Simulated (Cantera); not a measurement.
Standard-state values (1 bar) from the NASA 1993 polynomials, evaluated with Cantera. Values are per mole of reaction as written; species without (g) are pure solids or liquids, kept so even where they would boil at 1 bar.

CrO3(g) + 4 H2(g) + NO(g) → CrN + 4 H2O(g), with ΔH° = -883.0 kJ and ΔS° = -207.2 J/K at 300 K.

How far is the shortcut ΔG° ≈ ΔH°(300 K) − T·ΔS°(300 K) from the full temperature-dependent value at 523, 623, 723, 823, 923, 1023, 1123, 1223, 1323, 1423 K?


| T (K) | shortcut (kJ) | full (kJ) | difference (kJ) | difference in log10 K |
|---|---|---|---|---|
| 523 | -774.6 | -773.2 | -1.5 | 0.15 |
| 623 | -753.9 | -750.9 | -3.0 | 0.25 |
| 723 | -733.2 | -728.3 | -4.9 | 0.36 |
| 823 | -712.5 | -705.3 | -7.2 | 0.45 |
| 923 | -691.7 | -682.1 | -9.7 | 0.55 |
| 1023 | -671.0 | -658.6 | -12.4 | 0.63 |
| 1123 | -650.3 | -635.1 | -15.2 | 0.71 |
| 1223 | -629.6 | -611.4 | -18.1 | 0.77 |
| 1323 | -608.8 | -587.7 | -21.2 | 0.84 |
| 1423 | -588.1 | -563.9 | -24.2 | 0.89 |
The shortcut ignores the heat-capacity change of the reaction.
